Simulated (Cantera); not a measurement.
Feed: 1 mol CH3SiH3, 0.12 mol C3H8, a varied amount of H2, at 1.58 Torr.

Method: chemical equilibrium by Gibbs-energy minimisation in Cantera with the NASA 1993 tables (ideal gas, pure condensed phases). Candidate condensed phases: C, C6H6, C7H8, C8H18, Si, SiC; 87 gas species. The feed counts by its element totals alone. The numbers say what is thermodynamically allowed, not how fast it happens.

Task: What condenses at these points (T in °C, n(H2) in mol): (1527, 8.2); (1502, 68); (1727, 970); (1702, 970); (1477, 330); (1752, 570); (1752, 970)?

Result: 
```tsv
T (°C)	n(H2) in mol	condensed phases	Si condensed (%)
1527	8.2	C + SiC	100.0
1502	68	C + SiC	99.8
1727	970	gas only	0.0
1702	970	SiC	11.8
1477	330	C + SiC	99.5
1752	570	C	0.0
1752	970	gas only	0.0
```
